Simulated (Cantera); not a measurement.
What does this Cantera script print?

```python
import numpy as np
import cantera as ct

gas_names = [...]  # 139 gases of nasa_gas.yaml made of C, H, N, O, Ti
cond_names = """
    C(gr) C6H6(L) C7H8(L) C8H18(L),n-octa H2O(s) H2O(L) Ti(a) Ti(b) Ti(L) TiC(s) TiC(L) TiN(s) TiN(L)
    TiO(a) TiO(b) TiO(L) TiO2(ru) TiO2(L) Ti2O3(a) Ti2O3(b) Ti2O3(L) Ti3O5(a) Ti3O5(b) Ti3O5(L) Ti4O7(s)
    Ti4O7(L)
""".split()


# ... load() reads the species with a 1 bar reference pressure and builds the phases ...
atoms = {
    'Ti(NMe2)4': {'Ti': 1, 'C': 8, 'H': 24, 'N': 4},
    'H2O': {'H': 2, 'O': 1},
    'N2': {'N': 2},
    'H2': {'H': 2},
}
top_T = {'C(gr)': 4500}  # K; cautious upper limits of use, not melting points


# ... equilibrate(T, P, feed) seeds the gas with the atoms and calls Mixture.equilibrate('TP', solver="vcs", rtol=1e-11, max_steps=5000) ...
results = []
feed = {'Ti(NMe2)4': 1, 'H2O': 2.2, 'N2': 23, 'H2': 5.2}  # mol
T = 1025  # K
P = 760  # Pa
mix = equilibrate(T, P, feed)
results.append((T, P, feed, dict(zip(mix.species_names, mix.species_moles))))
print(gas.report(threshold=1e-05))
for i in range(1, mix.n_phases):
    print(f"{mix.phase(i).name:16s} {mix.phase_moles(i):12.5e} mol")
```

Output:

```
       temperature   1025 K
          pressure   760 Pa
           density   0.0015199 kg/m^3
  mean mol. weight   17.043 kg/kmol
   phase of matter   gas

                          1 kg             1 kmol
                     ---------------   ---------------
          enthalpy        1.0038e+06        1.7107e+07  J
   internal energy        5.0372e+05         8.585e+06  J
           entropy             14706        2.5063e+05  J/K
    Gibbs function        -1.407e+07       -2.3979e+08  J
 heat capacity c_p            1864.1             31770  J/K
 heat capacity c_v            1376.3             23456  J/K

                      mass frac. Y      mole frac. X     chem. pot. / RT
                     ---------------   ---------------   ---------------
               CH4        9.3605e-05         9.944e-05           -48.177
                CO          0.071604          0.043568           -46.648
                H2          0.049909           0.42193            -23.31
               H2O        3.9178e-05        3.7064e-05             -68.4
                N2           0.87834           0.53436           -30.432
     [ +134 minor]        1.9358e-05        9.3991e-06

C(gr)             5.99291e+00 mol
Ti(a)             0.00000e+00 mol
TiC(s)            0.00000e+00 mol
TiN(s)            8.88161e-01 mol
TiO(a)            0.00000e+00 mol
TiO2(ru)          0.00000e+00 mol
Ti2O3(b)          0.00000e+00 mol
Ti3O5(b)          0.00000e+00 mol
Ti4O7(s)          2.79598e-02 mol
```

These are equilibrium values from Cantera (NASA tables, ideal gas, pure condensed phases), not measurements of a reactor. The feed counts by its element totals alone. Mutual solubility and eutectic melting of coexisting phases are not modelled. TiN: taken at fixed stoichiometry. Condensed phases not in the tables: Magnéli phases beyond Ti4O7.
